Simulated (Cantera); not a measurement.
**Dilute partial oxidation**

An isothermal, constant-pressure homogeneous reactor starts with C2H4 : O2 : N2 = 0.0067 : 0.0021 : 1 (molar parts), at 1475 K and 1100000 Pa.

Detailed kinetics in Cantera: GRI-Mech 3.0 (53 species, 325 reactions). GRI-Mech 3.0 was tuned for natural gas; its chemistry of ethylene as a main component is partial and can be far from experiment. GRI-Mech 3.0 stops at C3 and has no aromatics, soot or wall deposition, so with more carbon than oxygen in the feed, carbon stays in small species such as C2H2 where larger ones or solid carbon would form.

```tsv
t (s)	x C2H4	x O2	x N2O	x C2H	x HO2	x CH2O
2.00e-6	0.00664	0.00208	<1e-12	<1e-12	7.76e-11	1.11e-10
6.32e-6	0.00664	0.00208	<1e-12	<1e-12	1.06e-9	1.39e-9
2.00e-5	0.00664	0.00208	3.35e-12	<1e-12	4.31e-8	5.76e-8
6.32e-5	0.00573	0.00179	3.00e-9	3.76e-8	5.12e-6	4.52e-5
0.000200	0.00345	0.000922	9.29e-9	2.07e-8	1.66e-6	3.07e-5
0.000632	0.00199	0.000451	1.12e-8	7.86e-9	5.61e-7	1.03e-5
0.00200	0.000921	0.000203	9.54e-9	3.44e-9	1.76e-7	2.95e-6
0.00632	0.000335	8.39e-5	4.73e-9	1.54e-9	4.52e-8	8.10e-7
0.0200	0.000140	2.87e-5	7.58e-10	7.23e-10	8.93e-9	2.16e-7
0.0632	0.000108	5.24e-6	4.79e-11	4.43e-10	1.10e-9	3.85e-8
0.200	0.000107	9.06e-8	<1e-12	3.92e-10	1.74e-11	4.04e-9
0.632	0.000109	<1e-12	<1e-12	3.89e-10	<1e-12	3.21e-9
2.00	0.000112	<1e-12	<1e-12	3.83e-10	<1e-12	2.68e-9
```
x: mole fraction; the columns are a selection and need not sum to one.

Equilibrium at this temperature and pressure: C2H4 1.00e-5, O2 <1e-12, N2O <1e-12, C2H 2.06e-11, HO2 <1e-12, CH2O 1.69e-10 (gas phase only).
